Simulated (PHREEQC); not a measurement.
Part of a PHREEQC output (ion-association model, phreeqc.dat) (species under 1e-09 mol/kgw left out):

```
Initial solution 1.

-----------------------------Solution composition------------------------------

	Elements           Molality       Moles

	F                 6.520e-02   6.520e-02
	N(-3)             1.100e-02   1.100e-02
	Si                4.600e-03   4.600e-03

----------------------------Description of solution----------------------------

                                       pH  =   2.387      Charge balance
                                       pe  =   4.000
    Specific Conductance (µS/cm,  25°C)  = 2496
                        Density (g/cm³)  =   0.99786
                               Volume (L)  =   1.00375
                        Activity of water  =   0.999
                 Ionic strength (mol/kgw)  =   2.022e-02
                       Mass of water (kg)  =   1.000e+00
                 Total alkalinity (eq/kg)  =  -5.420e-02
                       Temperature (°C)  =  25.00
                  Electrical balance (eq)  =  -8.255e-11
 Percent error, 100*(Cat-|An|)/(Cat+|An|)  =  -0.00
                               Iterations  =  13
                                  Total H  = 1.110922e+02
                                  Total O  = 5.550622e+01

----------------------------Distribution of species----------------------------

                                               Log       Log       Log    mole V
   Species          Molality    Activity  Molality  Activity     Gamma  cm³/mol

   H+              4.618e-03   4.106e-03    -2.336    -2.387    -0.051      0.00
   H2O             5.551e+01   9.990e-01     1.744    -0.000     0.000     18.07
F             6.520e-02
   HF              3.051e-02   3.065e-02    -1.516    -1.514     0.002     12.50
   F-              5.746e-03   4.977e-03    -2.241    -2.303    -0.062     -1.21
   SiF6-2          4.600e-03   2.677e-03    -2.337    -2.572    -0.235     42.99
   HF2-            6.727e-04   5.854e-04    -3.172    -3.233    -0.060     22.17
N(-3)         1.100e-02
   NH4+            1.100e-02   9.472e-03    -1.959    -2.024    -0.065     18.05
   NH3             1.309e-09   1.315e-09    -8.883    -8.881     0.002     24.42
Si            4.600e-03
   SiF6-2          4.600e-03   2.677e-03    -2.337    -2.572    -0.235     42.99

------------------------------Saturation indices-------------------------------

  Phase               SI** log IAP   log K(298 K,   1 atm)

  Chalcedony       -5.84     -9.39   -3.55  SiO2
  H2(g)           -12.82    -15.92   -3.10  H2
  H2O(g)           -1.50     -0.00    1.50  H2O
  NH3(g)          -10.68     -8.88    1.80  NH3
  O2(g)           -57.64    -60.53   -2.89  O2
  Quartz           -5.41     -9.39   -3.98  SiO2
  SiO2(a)          -6.68     -9.39   -2.71  SiO2

**For a gas, SI = log10(fugacity). Fugacity = pressure * phi / 1 atm.
  For ideal gases, phi = 1.
```

Task: What share of the F does its main species hold, and what mean charge does dissolved F carry?

Result: HF holds 47 % of the F; over all its species the charge per F is -0.24.

This is a speciation only: nothing precipitates in the calculation. Complexes and solids missing from the database can't appear. SiF6-2 is the database's only silicon fluoride. Rows of some solids may be left out of the saturation table. The pe isn't typed and stays at its default of 4, so the indices of metals, sulfur and redox gases mean little. The printed conductance leaves out ions that have no diffusion coefficient in the database.
